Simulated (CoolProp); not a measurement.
The fluid at 389.4 K and 5.87 MPa flows at 23 m/s in a round tube of 4.6 mm bore and 0.25 µm roughness, fully developed (64/Re and Nu = 3.66 if laminar; Colebrook and Gnielinski if turbulent). The same conditions are run with several fluids, on thermodynamics alone (safety and materials aside).

The numbers come from the reference Helmholtz-energy equation of state of each fluid (propylene: Lemmon 2013; R134a: Tillner-Roth 1994; R1234yf: Lemmon 2022; CF4 (R14): Platzer 1990; R22: Kamei 1995) in CoolProp. The equations of Platzer and Polt are older, rougher fits.

Rank propylene, R134a, R1234yf, CF4 (R14), R22 by Reynolds number, highest first.

R134a (1440000), R22 (1380000), R1234yf (1350000), propylene (810000), CF4 (R14) (735000)

| fluid | Darcy friction factor | pressure drop (Pa/m) | heat-transfer coefficient (W/(m² K)) | mass flow (kg/h) |
|---|---|---|---|---|
| propylene | 0.0130 | 117000 | 23400 | 215 |
| R134a | 0.0123 | 455000 | 47600 | 890 |
| R1234yf | 0.0123 | 457000 | 36100 | 887 |
| CF4 (R14) | 0.0132 | 128000 | 5980 | 232 |
| R22 | 0.0123 | 216000 | 20000 | 420 |

Transport values come from each fluid's own correlations; those of propylene, R134a, R1234yf, CF4 (R14), R22 are estimates that may be off by 10 % or more.
